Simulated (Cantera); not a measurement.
Predominance diagram of Fe at 1100 K against the partial pressures of O2 and SO2 (log10, bar). Standard-state values (1 bar) from the NASA 1993 polynomials, evaluated with Cantera. Candidates: Fe(α), FeO(s), FeS(s), Fe2O3(s), Fe2(SO4)3(s), Fe3O4(s). Only these pure phases compete in this equilibrium. FeO, FeS: taken at fixed stoichiometry.

Task: Which phase is stable at these pairs, and which metal-bearing vapour leads over it? (-1, -18.5); (-17, -14); (-9, -12.5); (-12, -11); (-7, -15.5); (-18, -8); (-9, -14)

Result: 
```
log p(O2)  log p(SO2)     phase  chief vapour  log p (bar)
---------  ----------  --------  ------------  -----------
-1              -18.5  Fe2O3(s)           FeO        -18.9
-17               -14    FeO(s)            Fe        -12.9
-9              -12.5  Fe3O4(s)           FeO        -17.0
-12               -11  Fe3O4(s)            Fe        -16.0
-7              -15.5  Fe2O3(s)           FeO        -17.4
-18                -8    FeS(s)            Fe        -12.9
-9                -14  Fe3O4(s)           FeO        -17.0
```
